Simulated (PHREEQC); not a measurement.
PHREEQC input (ion-association model, wateq4f.dat):

```
SOLUTION 1
  temp 75
  units mol/kgw
  pH 7 charge
  I 0.23
  K 0.23
END
```

Output (species under 1e-12 mol/kgw left out):

```
Initial solution 1.

-----------------------------Solution composition------------------------------

	Elements           Molality       Moles

	I                 2.300e-01   2.300e-01
	K                 2.300e-01   2.300e-01

----------------------------Description of solution----------------------------

                                       pH  =   6.325      Charge balance
                                       pe  =   4.000
                        Activity of water  =   0.992
                 Ionic strength (mol/kgw)  =   2.300e-01
                       Mass of water (kg)  =   1.000e+00
                 Total alkalinity (eq/kg)  =  -1.361e-16
                       Temperature (°C)  =  75.00
                  Electrical balance (eq)  =   1.967e-11
 Percent error, 100*(Cat-|An|)/(Cat+|An|)  =   0.00
                               Iterations  =   4
                                  Total H  = 1.110124e+02
                                  Total O  = 5.550622e+01

----------------------------Distribution of species----------------------------

                                               Log       Log       Log    mole V
   Species          Molality    Activity  Molality  Activity     Gamma  cm³/mol

   H+              6.096e-07   4.729e-07    -6.215    -6.325    -0.110      0.00
   OH-             6.096e-07   4.094e-07    -6.215    -6.388    -0.173     (0)
   H2O             5.551e+01   9.922e-01     1.744    -0.003     0.000     18.48
I             2.300e-01
   I-              2.300e-01   1.651e-01    -0.638    -0.782    -0.144     (0)
K             2.300e-01
   K+              2.300e-01   1.557e-01    -0.638    -0.808    -0.169     (0)

------------------------------Saturation indices-------------------------------

  Phase               SI** log IAP   log K(348 K,   1 atm)

  H2(g)           -20.65    -23.99   -3.34  H2
  H2O(g)           -0.41     -0.00    0.40  H2O
  O2(g)           -27.50    -30.60   -3.10  O2

**For a gas, SI = log10(fugacity). Fugacity = pressure * phi / 1 atm.
  For ideal gases, phi = 1.
```

This is a speciation only: nothing precipitates in the calculation. Species that the database lacks are ignored. Away from 25 °C the constants follow the database's enthalpies or fits; those with neither stay at their 25 °C values. Rows of some solids may be left out of the saturation table. The pe isn't typed and stays at its default of 4, so the indices of metals, sulfur and redox gases mean little. Solids whose constants lack an enthalpy keep their 25 °C log K in the table.
